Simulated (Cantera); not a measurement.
# Reactions in the system N-O-Zr

Cantera with NASA thermochemical tables; ideal gases at 1 bar, condensed phases pure. Values are per mole of reaction as written; species without (g) are pure solids or liquids, kept so even where they would boil at 1 bar. ZrN: taken at fixed stoichiometry.

ZrO₂(g) + 2 NO(g) ⇌ 2 NO₂(g) + Zr

```
T (K)  ΔH° (kJ)  ΔS° (J/K)  ΔG° (kJ)  log10 K  condensed phases
-----  --------  ---------  --------  -------  ----------------
300       172.0     -176.1     224.8   -39.15             Zr(α)
473       171.5     -177.5     255.5   -28.21             Zr(α)
673       172.2     -176.4     290.9   -22.58             Zr(α)
873       173.8     -174.3     326.0   -19.50             Zr(α)
1073      176.3     -171.8     360.6   -17.55             Zr(α)
1273      182.8     -166.1     394.2   -16.18             Zr(β)
1473      185.3     -164.3     427.3   -15.15             Zr(β)
```

2 ZrO₂(g) + 3 N₂(g) ⇌ 4 NO(g) + 2 ZrN

```csv
T (K),ΔH° (kJ),ΔS° (J/K),ΔG° (kJ),log10 K
300,207.0,-201.4,267.4,-46.56
473,210.8,-191.4,301.3,-33.28
673,215.8,-182.6,338.7,-26.29
873,221.4,-175.3,374.5,-22.40
1073,227.5,-169.1,408.9,-19.90
1273,234.1,-163.4,442.1,-18.14
1473,241.2,-158.2,474.3,-16.82
```

2 ZrO₂(g) + N₂(g) ⇌ 4 O(g) + 2 ZrN

```json
[
 {"T (K)": "300", "ΔH° (kJ)": "838.7", "ΔS° (J/K)": "-16.7", "ΔG° (kJ)": "843.7", "log10 K": "-146.90"},
 {"T (K)": "473", "ΔH° (kJ)": "846.7", "ΔS° (J/K)": "4.6", "ΔG° (kJ)": "844.6", "log10 K": "-93.27"},
 {"T (K)": "673", "ΔH° (kJ)": "855.9", "ΔS° (J/K)": "20.7", "ΔG° (kJ)": "842.0", "log10 K": "-65.35"},
 {"T (K)": "873", "ΔH° (kJ)": "864.7", "ΔS° (J/K)": "32.2", "ΔG° (kJ)": "836.6", "log10 K": "-50.06"},
 {"T (K)": "1073", "ΔH° (kJ)": "873.5", "ΔS° (J/K)": "41.2", "ΔG° (kJ)": "829.3", "log10 K": "-40.37"},
 {"T (K)": "1273", "ΔH° (kJ)": "882.5", "ΔS° (J/K)": "48.9", "ΔG° (kJ)": "820.2", "log10 K": "-33.66"},
 {"T (K)": "1473", "ΔH° (kJ)": "891.7", "ΔS° (J/K)": "55.6", "ΔG° (kJ)": "809.8", "log10 K": "-28.71"}
]
```
